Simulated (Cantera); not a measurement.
Charge: 1 mol SiH2Cl2, 0.82 mol CH4, a varied amount of H2, held at 143 Torr.

Equilibrium computed with Cantera from the NASA thermochemical tables; the gas is ideal and each condensed phase is pure. Candidate condensed phases: C, C6H6, C7H8, C8H18, Si, SiC; 109 gas species. Mutual solubility and eutectic melting of coexisting phases are not modelled. The tables' values for SiCl3 are old estimates. Kinetics and transport are ignored.

### Question
What condenses at these points (T in °C, n(H2) in mol): (1900, 1200); (1100, 1200); (2000, 640); (2200, 380); (1800, 640); (1200, 640)?

### Answer
| T (°C) | n(H2) in mol | condensed phases | Si condensed (%) |
|---|---|---|---|
| 1900 | 1200 | SiC | 18.2 |
| 1100 | 1200 | Si + SiC | 99.0 |
| 2000 | 640 | gas only | 0.0 |
| 2200 | 380 | gas only | 0.0 |
| 1800 | 640 | SiC | 76.0 |
| 1200 | 640 | Si + SiC | 98.0 |
